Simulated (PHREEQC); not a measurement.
Part of a PHREEQC output (ion-association model, phreeqc.dat) (species under 1e-09 mol/kgw left out):

```
Initial solution 1.

-----------------------------Solution composition------------------------------

	Elements           Molality       Moles

	Ca                4.700e-06   4.700e-06
	Cl                4.800e-02   4.800e-02
	F                 1.860e-03   1.860e-03
	Li                4.800e-02   4.800e-02
	N(-3)             6.200e-04   6.200e-04
	S(6)              4.700e-06   4.700e-06
	Si                3.100e-04   3.100e-04

----------------------------Description of solution----------------------------

                                       pH  =   3.339      Charge balance
                                       pe  =   4.000
    Specific Conductance (µS/cm,  25°C)  = 5063
                        Density (g/cm³)  =   0.99830
                               Volume (L)  =   1.00382
                        Activity of water  =   0.998
                 Ionic strength (mol/kgw)  =   4.920e-02
                       Mass of water (kg)  =   1.000e+00
                 Total alkalinity (eq/kg)  =  -1.240e-03
                       Temperature (°C)  =  25.00
                  Electrical balance (eq)  =   1.730e-15
 Percent error, 100*(Cat-|An|)/(Cat+|An|)  =   0.00
                               Iterations  =  12
                                  Total H  = 1.110172e+02
                                  Total O  = 5.550739e+01

----------------------------Distribution of species----------------------------

                                               Log       Log       Log    mole V
   Species          Molality    Activity  Molality  Activity     Gamma  cm³/mol

   H+              5.360e-04   4.580e-04    -3.271    -3.339    -0.068      0.00
   H2O             5.551e+01   9.983e-01     1.744    -0.001     0.000     18.07
Ca            4.700e-06
   Ca+2            4.699e-06   2.231e-06    -5.328    -5.652    -0.324    -17.62
Cl            4.800e-02
   Cl-             4.800e-02   3.914e-02    -1.319    -1.407    -0.089     18.25
F             1.860e-03
   F-              1.109e-03   9.009e-04    -2.955    -3.045    -0.090     -1.14
   HF              6.118e-04   6.188e-04    -3.213    -3.208     0.005     12.50
   SiF6-2          2.238e-05   1.043e-05    -4.650    -4.982    -0.332     43.29
   HF2-            2.602e-06   2.139e-06    -5.585    -5.670    -0.085     22.24
Li            4.800e-02
   Li+             4.800e-02   4.004e-02    -1.319    -1.397    -0.079     -1.23
   LiSO4-          4.092e-07   3.381e-07    -6.388    -6.471    -0.083     (0)
N(-3)         6.200e-04
   NH4+            6.200e-04   4.974e-04    -3.208    -3.303    -0.096     18.11
   NH4SO4-         1.508e-08   1.239e-08    -7.822    -7.907    -0.085     37.91
S(6)          4.700e-06
   SO4-2           4.170e-06   1.934e-06    -5.380    -5.713    -0.334     15.23
   LiSO4-          4.092e-07   3.381e-07    -6.388    -6.471    -0.083     (0)
   HSO4-           1.048e-07   8.612e-08    -6.980    -7.065    -0.085     40.45
   NH4SO4-         1.508e-08   1.239e-08    -7.822    -7.907    -0.085     37.91
Si            3.100e-04
   H4SiO4          2.876e-04   2.909e-04    -3.541    -3.536     0.005     52.08
   SiF6-2          2.238e-05   1.043e-05    -4.650    -4.982    -0.332     43.29

------------------------------Saturation indices-------------------------------

  Phase               SI** log IAP   log K(298 K,   1 atm)

  Chalcedony        0.02     -3.53   -3.55  SiO2
  Fluorite         -1.14    -11.74  -10.60  CaF2
  Gypsum           -6.79    -11.37   -4.58  CaSO4:2H2O
  H2(g)           -14.73    -17.83   -3.10  H2
  H2O(g)           -1.50     -0.00    1.50  H2O
  NH3(g)          -11.00     -9.21    1.80  NH3
  O2(g)           -53.83    -56.72   -2.89  O2
  Quartz            0.45     -3.53   -3.98  SiO2
  SiO2(a)          -0.82     -3.53   -2.71  SiO2

**For a gas, SI = log10(fugacity). Fugacity = pressure * phi / 1 atm.
  For ideal gases, phi = 1.
```

Problem. What share of the F does its main species hold, and what mean charge does dissolved F carry?

Solution. F- holds 60 % of the F; over all its species the charge per F is -0.62.

This is a speciation only: nothing precipitates in the calculation. Examples of supersaturated solids here: Quartz (slow to form). Others may be too. Species that the database lacks are ignored. SiF6-2 is the database's only silicon fluoride. Rows of some solids may be left out of the saturation table. The pe isn't typed and stays at its default of 4, so the indices of metals, sulfur and redox gases mean little.
